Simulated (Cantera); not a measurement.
Cantera run, input and output.

```python
import numpy as np
import cantera as ct

gas = ct.Solution("gri30.yaml")
gas.TPX = 550, 100000, {'C2H4': 1, 'O2': 3.16, 'N2': 11.9}
flame = ct.FreeFlame(gas, width=0.04)
flame.set_refine_criteria(ratio=3, slope=0.08, curve=0.16)
flame.transport_model = "mixture-averaged"
flame.solve(loglevel=0, auto=True)
z, T = flame.grid, flame.T
thick = (T[-1] - T[0]) / np.gradient(T, z).max()
show = ['C2H4', 'O2', 'HCO', 'N2O', 'CH2O', 'CH3']
print(f"laminar burning velocity  {flame.velocity[0] * 100:.3f} cm/s")
print(f"burnt temperature         {T[-1]:.1f} K")
print(f"thermal thickness         {thick * 1e3:.4f} mm")
print(f"grid points               {len(z)}")
z0 = z[flame.heat_release_rate.argmax()]
print(f"{'z/mm':>9s}{'T/K':>9s}{'u/(m/s)':>9s}" + "".join(f"{s:>11s}" for s in show))
rows = []
for k in (-3, -2, -1.5, -1, -0.5, -0.25, 0, 0.25, 0.5, 1, 2, 4, 8):
    zz = z0 + k * thick
    rows.append([k * thick, np.interp(zz, z, T), np.interp(zz, z, flame.velocity),
                 *(np.interp(zz, z, flame.X[gas.species_index(s)]) for s in show)])
    print(f"{rows[-1][0] * 1e3:9.3f}{rows[-1][1]:9.1f}{rows[-1][2]:9.3f}" + "".join(f"{x:11.3e}" for x in rows[-1][3:]))
```

Output:

```
laminar burning velocity  218.205 cm/s
burnt temperature         2454.3 K
thermal thickness         0.2420 mm
grid points               159
     z/mm      T/K  u/(m/s)       C2H4         O2        HCO        N2O       CH2O        CH3
   -0.726    550.0    2.182  6.226e-02  1.967e-01  6.864e-14  5.170e-15  1.323e-08  1.279e-09
   -0.484    550.2    2.185  6.222e-02  1.966e-01  1.311e-11  2.219e-13  5.127e-07  3.044e-08
   -0.363    551.4    2.192  6.214e-02  1.963e-01  3.103e-10  2.168e-12  4.407e-06  1.712e-07
   -0.242    562.1    2.240  6.179e-02  1.951e-01  7.830e-09  2.714e-11  4.479e-05  1.158e-06
   -0.121    773.6    3.124  5.437e-02  1.778e-01  3.439e-06  1.404e-09  9.837e-04  1.282e-04
   -0.061   1189.3    4.890  3.455e-02  1.409e-01  6.695e-05  8.468e-09  1.771e-03  7.279e-04
    0.000   1618.1    6.775  1.052e-02  9.560e-02  1.507e-04  3.100e-08  8.507e-04  9.804e-04
    0.061   1851.6    7.814  1.106e-03  6.468e-02  7.219e-05  7.015e-08  2.178e-04  3.174e-04
    0.121   1923.1    8.112  4.496e-05  4.997e-02  1.026e-05  1.093e-07  2.642e-05  3.214e-05
    0.242   1972.9    8.274  4.417e-08  3.997e-02  1.901e-07  1.388e-07  1.442e-07  1.827e-07
    0.484   2036.8    8.481  1.085e-12  3.451e-02  9.935e-08  1.382e-07  2.006e-10  4.816e-11
    0.968   2116.7    8.759  2.349e-18  3.144e-02  6.688e-08  1.441e-07  1.311e-10  3.929e-15
    1.936   2210.6    9.087  4.728e-25  2.865e-02  3.890e-08  1.619e-07  1.019e-10  1.210e-15
```

Model: GRI-Mech 3.0 (53 species, 325 reactions), integrated in Cantera. GRI-Mech 3.0 was tuned for natural gas; its chemistry of ethylene as a main component is partial and can be far from experiment. Burning velocities carry a grid error of a few per cent, more on coarse grids.
